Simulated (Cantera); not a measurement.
Mixture: C2H4 : O2 : N2 = 1 : 1.43 : 6 (molar parts), equivalence ratio 2.1, at 3750 Torr, adiabatic and at constant volume. Ignition delay is the time to a rise of 400 K.

Cantera simulation using GRI-Mech 3.0 (53 species, 325 reactions); the numbers are that mechanism's predictions, not measurements. GRI-Mech 3.0 was tuned for natural gas; its chemistry of ethylene as a main component is partial and can be far from experiment. Where the delays flatten at high temperature, the 400 K rule measures the pace of heat release, not the induction time.

Predict: delay at 1225 K; delay at 1375 K; delay at 1525 K; delay at 1675 K; delay at 1825 K; apparent activation energy between 1750 and 1900 K.


```json
{
  "delay at 1225 K": "0.447 ms",
  "delay at 1375 K": "22.6 µs",
  "delay at 1525 K": "6.24 µs",
  "delay at 1675 K": "3.21 µs",
  "delay at 1825 K": "2.04 µs",
  "apparent activation energy between 1750 and 1900 K": "73 kJ/mol"
}
```
